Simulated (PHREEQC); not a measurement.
Model water analysis in mg/L, 40 °C, pH 1.87, pe 9.5:

```
constituent   mg/L
-----------  -----
Na            19.4
K              2.2
Ca            77.9
Mg              28
Cl              59
S(6) as SO4   1550
Pb            25.8
Cu(2)         6.24
Zn           0.393
Ba            2.75
```

Valence states are taken as typed.

Computed with PHREEQC (ion-association model, phreeqc.dat).

Precipitation was switched off in this run.

Question: Estimate the ionic strength.

Answer: ionic strength 0.0316 mol/kgw.

Question: In which forms is Pb present?

Answer: PbSO4 48 %, Pb+2 47 %, PbCl+ 2.3 %, Pb(SO4)2-2 1.8 % of the Pb.

The solution is supersaturated, for example in Barite, Anglesite, so a real one may precipitate; this is no full list. Species that the database lacks are ignored. At this temperature some constants are extrapolated from 25 °C, and those without enthalpy data are left unchanged.
